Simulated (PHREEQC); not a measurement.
PHREEQC input (ion-association model, wateq4f.dat):

```
SOLUTION 1
  temp 25
  units mmol/kgw
  pH 7 charge
  S(6) 9.662
  Zn 8.2
  Fe(3) 0.108
END
```

Output:

```
Initial solution 1.

-----------------------------Solution composition------------------------------

	Elements           Molality       Moles

	Fe(3)             1.080e-04   1.080e-04
	S(6)              9.662e-03   9.662e-03
	Zn                8.200e-03   8.200e-03

----------------------------Description of solution----------------------------

                                       pH  =   2.764      Charge balance
                                       pe  =   4.000
                        Activity of water  =   1.000
                 Ionic strength (mol/kgw)  =   2.510e-02
                       Mass of water (kg)  =   1.000e+00
                 Total alkalinity (eq/kg)  =  -2.816e-03
                       Temperature (°C)  =  25.00
                  Electrical balance (eq)  =   2.736e-17
 Percent error, 100*(Cat-|An|)/(Cat+|An|)  =   0.00
                               Iterations  =  11
                                  Total H  = 1.110151e+02
                                  Total O  = 5.554488e+01

----------------------------Distribution of species----------------------------

                                               Log       Log       Log    mole V
   Species          Molality    Activity  Molality  Activity     Gamma  cm³/mol

   H+              1.954e-03   1.721e-03    -2.709    -2.764    -0.055      0.00
   OH-             6.805e-12   5.814e-12   -11.167   -11.236    -0.068     (0)
   H2O             5.551e+01   9.997e-01     1.744    -0.000     0.000     18.07
Fe(3)         1.080e-04
   FeSO4+          8.116e-05   7.002e-05    -4.091    -4.155    -0.064     (0)
   FeOH+2          1.272e-05   7.045e-06    -4.896    -5.152    -0.256     (0)
   Fe(SO4)2-       6.060e-06   5.207e-06    -5.218    -5.283    -0.066     (0)
   Fe+3            5.877e-06   1.879e-06    -5.231    -5.726    -0.495     (0)
   Fe(OH)2+        1.567e-06   1.355e-06    -5.805    -5.868    -0.063     (0)
   FeHSO4+2        5.923e-07   3.228e-07    -6.227    -6.491    -0.264     (0)
   Fe2(OH)2+4      1.515e-08   1.336e-09    -7.820    -8.874    -1.055     (0)
   Fe(OH)3         1.008e-10   1.014e-10    -9.997    -9.994     0.003     (0)
   Fe3(OH)4+5      1.680e-11   3.781e-13   -10.775   -12.422    -1.648     (0)
   Fe(OH)4-        6.208e-17   5.369e-17   -16.207   -16.270    -0.063     (0)
H(0)          4.171e-17
   H2              2.086e-17   2.098e-17   -16.681   -16.678     0.003     (0)
O(0)          0.000e+00
   O2              0.000e+00   0.000e+00   -59.026   -59.024     0.003     (0)
S(6)          9.662e-03
   SO4-2           6.149e-03   3.399e-03    -2.211    -2.469    -0.257     (0)
   ZnSO4           2.503e-03   2.517e-03    -2.602    -2.599     0.003     (0)
   HSO4-           6.614e-04   5.688e-04    -3.180    -3.245    -0.065     (0)
   Zn(SO4)2-2      1.276e-04   6.954e-05    -3.894    -4.158    -0.264     (0)
   FeSO4+          8.116e-05   7.002e-05    -4.091    -4.155    -0.064     (0)
   Fe(SO4)2-       6.060e-06   5.207e-06    -5.218    -5.283    -0.066     (0)
   FeHSO4+2        5.923e-07   3.228e-07    -6.227    -6.491    -0.264     (0)
Zn            8.200e-03
   Zn+2            5.570e-03   3.159e-03    -2.254    -2.500    -0.246     (0)
   ZnSO4           2.503e-03   2.517e-03    -2.602    -2.599     0.003     (0)
   Zn(SO4)2-2      1.276e-04   6.954e-05    -3.894    -4.158    -0.264     (0)
   ZnOH+           2.341e-09   2.012e-09    -8.631    -8.696    -0.066     (0)
   Zn(OH)2         1.334e-14   1.341e-14   -13.875   -13.872     0.003     (0)
   Zn(OH)3-        2.867e-23   2.463e-23   -22.543   -22.608    -0.066     (0)
   Zn(OH)4-2       4.161e-33   2.267e-33   -32.381   -32.644    -0.264     (0)

------------------------------Saturation indices-------------------------------

  Phase               SI** log IAP   log K(298 K,   1 atm)

  Bianchite        -3.20     -4.97   -1.76  ZnSO4:6H2O
  Fe(OH)3(a)       -2.33      2.57    4.89  Fe(OH)3
  Goethite          3.57      2.57   -1.00  FeOOH
  Goslarite        -3.01     -4.97   -1.96  ZnSO4:7H2O
  H2(g)           -13.53    -16.68   -3.15  H2
  H2O(g)           -1.51     -0.00    1.51  H2O
  Hematite          9.14      5.13   -4.01  Fe2O3
  JarositeH        -2.91     -8.30   -5.39  (H3O)Fe3(SO4)2(OH)6
  Maghemite        -1.25      5.13    6.39  Fe2O3
  O2(g)           -56.13    -59.02   -2.89  O2
  Zincite(c)       -8.11      3.03   11.14  ZnO
  Zincosite        -7.98     -4.97    3.01  ZnSO4
  Zn(OH)2-a        -9.42      3.03   12.45  Zn(OH)2
  Zn(OH)2-b        -8.72      3.03   11.75  Zn(OH)2
  Zn(OH)2-c        -9.17      3.03   12.20  Zn(OH)2
  Zn(OH)2-e        -8.47      3.03   11.50  Zn(OH)2
  Zn(OH)2-g        -8.68      3.03   11.71  Zn(OH)2
  Zn2(OH)2SO4      -9.44     -1.94    7.50  Zn2(OH)2SO4
  Zn3O(SO4)2      -25.93     -6.91   19.02  ZnO:2ZnSO4
  Zn4(OH)6SO4     -24.29      4.11   28.40  Zn4(OH)6SO4
  ZnMetal         -36.26    -10.50   25.76  Zn
  ZnO(a)           -8.28      3.03   11.31  ZnO
  ZnSO4:H2O        -4.40     -4.97   -0.57  ZnSO4:H2O

**For a gas, SI = log10(fugacity). Fugacity = pressure * phi / 1 atm.
  For ideal gases, phi = 1.
```

No solid was allowed to form. Examples of supersaturated solids here: Hematite (slow to form), Goethite (slow to form). Others may be too. Rows of some solids may be left out of the saturation table. The pe isn't typed and stays at its default of 4, so the indices of metals, sulfur and redox gases mean little.
